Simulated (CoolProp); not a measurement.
A single-stage vapour-compression cycle with R1234ze(E): evaporating at 266.15 K (dew point), condensing at 323.15 K (bubble point), superheat 5 K, subcooling 0 K, compressor efficiency 0.6, no pressure losses. Each further row changes one setting.

The numbers come from the reference Helmholtz-energy equation of state, Thol 2016 in CoolProp.

```
case                              cooling COP  pressure ratio  discharge temperature (K)  refrigerating effect (kJ/kg)  volumetric capacity (kJ/m³)
--------------------------------  -----------  --------------  -------------------------  ----------------------------  ---------------------------
as stated                                1.99            6.01                      346.6                           114                         1010
evaporating temperature 271.15 K         2.30            4.96                      344.3                           118                         1250
condensing temperature 318.15 K          2.29            5.28                      340.8                           121                         1080
subcooling 5 K                           2.12            6.01                      346.6                           121                         1080
superheat 15 K                           2.04            6.01                      357.4                           123                         1050
compressor efficiency 0.5                1.66            6.01                      357.2                           114                         1010
```
